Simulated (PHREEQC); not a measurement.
Part of a PHREEQC output (ion-association model, phreeqc.dat) (species under 1e-09 mol/kgw left out):

```
Initial solution 1.

-----------------------------Solution composition------------------------------

	Elements           Molality       Moles

	F                 3.002e-01   3.002e-01
	Na                9.200e-03   9.200e-03
	S(6)              4.600e-03   4.600e-03
	Si                4.400e-02   4.400e-02
	Tma               9.200e-03   9.200e-03

----------------------------Description of solution----------------------------

                                       pH  =   1.228      Charge balance
                                       pe  =   4.000
    Specific Conductance (µS/cm,  70°C)  = 46973
                        Density (g/cm³)  =   0.98342
                               Volume (L)  =   1.02543
                        Activity of water  =   0.997
                 Ionic strength (mol/kgw)  =   1.364e-01
                       Mass of water (kg)  =   1.000e+00
                 Total alkalinity (eq/kg)  =  -2.910e-01
                       Temperature (°C)  =  70.00
                  Electrical balance (eq)  =   3.164e-13
 Percent error, 100*(Cat-|An|)/(Cat+|An|)  =   0.00
                               Iterations  =  14
                                  Total H  = 1.111318e+02
                                  Total O  = 5.552681e+01

----------------------------Distribution of species----------------------------

                                               Log       Log       Log    mole V
   Species          Molality    Activity  Molality  Activity     Gamma  cm³/mol

   H+              7.398e-02   5.913e-02    -1.131    -1.228    -0.097      0.00
   H2O             5.551e+01   9.969e-01     1.744    -0.001     0.000     18.43
F             3.002e-01
   SiF6-2          4.345e-02   1.347e-02    -1.362    -1.871    -0.509     44.46
   HF              3.913e-02   4.038e-02    -1.408    -1.394     0.014     13.74
   F-              2.640e-04   1.897e-04    -3.578    -3.722    -0.144     -1.70
   HF2-            4.496e-05   3.351e-05    -4.347    -4.475    -0.128     22.97
   NaF             7.279e-07   7.511e-07    -6.138    -6.124     0.014      8.31
Na            9.200e-03
   Na+             9.189e-03   6.881e-03    -2.037    -2.162    -0.126      0.34
   NaSO4-          9.939e-06   7.481e-06    -5.003    -5.126    -0.123     13.90
   NaF             7.279e-07   7.511e-07    -6.138    -6.124     0.014      8.31
S(6)          4.600e-03
   HSO4-           4.037e-03   3.009e-03    -2.394    -2.522    -0.128     41.84
   SO4-2           5.529e-04   1.693e-04    -3.257    -3.771    -0.514     17.58
   NaSO4-          9.939e-06   7.481e-06    -5.003    -5.126    -0.123     13.90
Si            4.400e-02
   SiF6-2          4.345e-02   1.347e-02    -1.362    -1.871    -0.509     44.46
   H4SiO4          5.473e-04   5.647e-04    -3.262    -3.248     0.014     49.70
Tma           9.200e-03
   Tma+            9.200e-03   6.700e-03    -2.036    -2.174    -0.138     (0)

------------------------------Saturation indices-------------------------------

  Phase               SI** log IAP   log K(343 K,   1 atm)

  Chalcedony       -0.15     -3.25   -3.10  SiO2
  H2(g)           -10.64    -13.78   -3.14  H2
  H2O(g)           -0.52     -0.00    0.51  H2O
  O2(g)           -49.12    -52.21   -3.09  O2
  Quartz            0.16     -3.25   -3.40  SiO2
  SiO2(a)          -0.86     -3.25   -2.39  SiO2

**For a gas, SI = log10(fugacity). Fugacity = pressure * phi / 1 atm.
  For ideal gases, phi = 1.
```

Question: What share of the F does its main species hold, and what mean charge does dissolved F carry?

Answer: SiF6-2 holds 87 % of the F; over all its species the charge per F is -0.29.

No solid was allowed to form. The solution is supersaturated, for example in Quartz (slow to form), so a real one may precipitate; this is no full list. (CH3)4N+ isn't in the database: it is added as a free cation with an ion size of 4 Å. Away from 25 °C the constants follow the database's enthalpies or fits; those with neither stay at their 25 °C values. SiF6-2 is the database's only silicon fluoride. Rows of some solids may be left out of the saturation table. The pe isn't typed and stays at its default of 4, so the indices of metals, sulfur and redox gases mean little. The printed conductance leaves out ions that have no diffusion coefficient in the database. Solids whose constants lack an enthalpy keep their 25 °C log K in the table.
